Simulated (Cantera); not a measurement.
Input (Python, Cantera) and output of one run.

```python
import numpy as np
import cantera as ct

gas_names = """
    C2H2,acetylene O C2H5OH C6H6 H2 CH3OH
""".split()
cond_names = """
    CuO2H2(s) Cu2O(s) Cu2O(L) Cu(cr) Cu(L)
""".split()


# ... load() reads the species with a 1 bar reference pressure and builds the phases ...
species = {s.name: s for s in load("nasa_gas.yaml", gas_names) + load("nasa_condensed.yaml", cond_names)}
# Each term lists the table entries of one substance; the one whose range holds T is used.
reactions = {
    '2 Cu(OH)2 + C2H2(g) = 2 O(g) + C2H5OH(g) + Cu2O':
        [(-2, ['CuO2H2(s)']), (-1, ['C2H2,acetylene']), (2, ['O']), (1, ['C2H5OH']), (1, ['Cu2O(s)', 'Cu2O(L)'])],
    '3 Cu(OH)2 + C6H6(g) + 6 H2(g) = 3 Cu + 6 CH3OH(g)':
        [(-3, ['CuO2H2(s)']), (-1, ['C6H6']), (-6, ['H2']), (3, ['Cu(cr)', 'Cu(L)']), (6, ['CH3OH'])],
}


def pick(names, T):
    return next(species[n] for n in names if species[n].thermo.min_temp <= T <= species[n].thermo.max_temp)


results = []
for label, terms in reactions.items():
    print(label)
    print("     T/K   dH/kJ  dS/(J/K)   dG/kJ   log10 K")
    for T in [700, 750, 800, 850, 900, 950, 1000, 1050, 1100, 1150, 1200]:
        used = [(nu, pick(names, T)) for nu, names in terms]
        dH = sum(nu * s.thermo.h(T) for nu, s in used) / 1e6
        dS = sum(nu * s.thermo.s(T) for nu, s in used) / 1e3
        dG = dH - T * dS / 1e3
        logK = -dG * 1e6 / (ct.gas_constant * T * np.log(10))
        results.append((label, T, dH, dS, dG, logK, [s.name for _, s in used]))
        print(f"{T:8g} {dH:8.1f} {dS:8.1f} {dG:8.1f} {logK:8.2f}")
```

Result:

```
2 Cu(OH)2 + C2H2(g) = 2 O(g) + C2H5OH(g) + Cu2O
     T/K   dH/kJ  dS/(J/K)   dG/kJ   log10 K
     700    743.5    230.3    582.3   -43.45
     750    741.1    227.1    570.8   -39.76
     800    738.8    224.0    559.6   -36.54
     850    736.5    221.2    548.4   -33.70
     900    734.2    218.6    537.5   -31.19
     950    732.0    216.2    526.6   -28.95
    1000    729.8    214.0    515.8   -26.94
    1050    727.8    212.0    505.2   -25.13
    1100    725.9    210.2    494.6   -23.49
    1150    724.0    208.6    484.2   -21.99
    1200    722.3    207.1    473.8   -20.62
3 Cu(OH)2 + C6H6(g) + 6 H2(g) = 3 Cu + 6 CH3OH(g)
     T/K   dH/kJ  dS/(J/K)   dG/kJ   log10 K
     700    -13.0     -3.3    -10.7     0.80
     750    -21.1    -14.4    -10.3     0.71
     800    -28.9    -24.5     -9.3     0.61
     850    -36.4    -33.6     -7.8     0.48
     900    -43.6    -41.9     -5.9     0.34
     950    -50.6    -49.4     -3.7     0.20
    1000    -57.2    -56.1     -1.0     0.05
    1050    -63.4    -62.2      1.9    -0.10
    1100    -69.3    -67.7      5.2    -0.25
    1150    -75.0    -72.8      8.7    -0.40
    1200    -80.3    -77.3     12.5    -0.54
```

Standard-state values (1 bar) from the NASA 1993 polynomials, evaluated with Cantera. Condensed species are held in their standard states even where they would react or evaporate.
